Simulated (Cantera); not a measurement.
Standard-state values (1 bar) from the NASA 1993 polynomials, evaluated with Cantera. Values are per mole of reaction as written; species without (g) are pure solids or liquids, kept so even where they would boil at 1 bar.

### Question
Between 300 and 1248 K, where is each reaction favourable under standard conditions?
- 2 CuO + C = CO(g) + Cu₂O
- 2 CuO + C = CO₂(g) + 2 Cu

### Answer
- 2 CuO + C = CO(g) + Cu₂O: ΔG° is -29 kJ at 300 K and -208 kJ at 1248 K; it stays negative (K > 1). ΔH° is 17 kJ and ΔS° 180 J/K at 1248 K.
- 2 CuO + C = CO₂(g) + 2 Cu: ΔG° is -138 kJ at 300 K and -305 kJ at 1248 K; it stays negative (K > 1). ΔH° is -99 kJ and ΔS° 165 J/K at 1248 K.
